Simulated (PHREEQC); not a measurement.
Part of a PHREEQC output (ion-association model, phreeqc.dat) (species under 1e-09 mol/kgw left out):

```
Initial solution 1.

-----------------------------Solution composition------------------------------

	Elements           Molality       Moles

	F                 2.300e-04   2.300e-04
	Na                1.000e-05   1.000e-05
	Si                2.600e-09   2.600e-09

----------------------------Description of solution----------------------------

                                       pH  =   3.891      Charge balance
                                       pe  =   4.000
    Specific Conductance (µS/cm,  86°C)  = 143
                        Density (g/cm³)  =   0.96796
                               Volume (L)  =   1.03311
                        Activity of water  =   1.000
                 Ionic strength (mol/kgw)  =   1.404e-04
                       Mass of water (kg)  =   1.000e+00
                 Total alkalinity (eq/kg)  =  -2.200e-04
                       Temperature (°C)  =  86.00
                  Electrical balance (eq)  =   9.025e-14
 Percent error, 100*(Cat-|An|)/(Cat+|An|)  =   0.00
                               Iterations  =   8
                                  Total H  = 1.110127e+02
                                  Total O  = 5.550622e+01

----------------------------Distribution of species----------------------------

                                               Log       Log       Log    mole V
   Species          Molality    Activity  Molality  Activity     Gamma  cm³/mol

   H+              1.304e-04   1.284e-04    -3.885    -3.891    -0.007      0.00
   OH-             2.642e-09   2.601e-09    -8.578    -8.585    -0.007     -5.01
   H2O             5.551e+01   1.000e+00     1.744    -0.000     0.000     18.61
F             2.300e-04
   F-              1.403e-04   1.382e-04    -3.853    -3.860    -0.007     -3.07
   HF              8.955e-05   8.955e-05    -4.048    -4.048     0.000     13.98
   HF2-            5.281e-08   5.200e-08    -7.277    -7.284    -0.007     22.05
Na            1.000e-05
   Na+             9.999e-06   9.845e-06    -5.000    -5.007    -0.007      0.11
Si            2.600e-09
   H4SiO4          2.600e-09   2.600e-09    -8.585    -8.585     0.000     49.20

------------------------------Saturation indices-------------------------------

  Phase               SI** log IAP   log K(359 K,   1 atm)

  Chalcedony       -5.62     -8.59   -2.96  SiO2
  H2(g)           -16.03    -19.15   -3.12  H2
  H2O(g)           -0.23     -0.00    0.23  H2O
  O2(g)           -34.62    -37.73   -3.11  O2
  Quartz           -5.35     -8.59   -3.23  SiO2
  SiO2(a)          -6.29     -8.59   -2.30  SiO2

**For a gas, SI = log10(fugacity). Fugacity = pressure * phi / 1 atm.
  For ideal gases, phi = 1.
```

What share of the F does its main species hold, and what mean charge does dissolved F carry?

F- holds 61 % of the F; over all its species the charge per F is -0.61.

This is a speciation only: nothing precipitates in the calculation. Species that the database lacks are ignored. At this temperature some constants are extrapolated from 25 °C, and those without enthalpy data are left unchanged. SiF6-2 is the database's only silicon fluoride. Rows of some solids may be left out of the saturation table. The pe isn't typed and stays at its default of 4, so the indices of metals, sulfur and redox gases mean little. Solids whose constants lack an enthalpy keep their 25 °C log K in the table.
